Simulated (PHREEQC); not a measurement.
A solution holds 0.41 mol/kgw KCl and 0.0405 mol/kgw NaCl, at 25 °C. Closed to the air; pH follows from the charge balance.

Computed with PHREEQC (Pitzer model, pitzer.dat).

Task: Give the saturation index SI = log(IAP/K) of Sylvite (KCl), Halite (NaCl), before anything precipitates. Which could form?

Result: Sylvite -2.00; Halite -3.67. All of them are undersaturated.
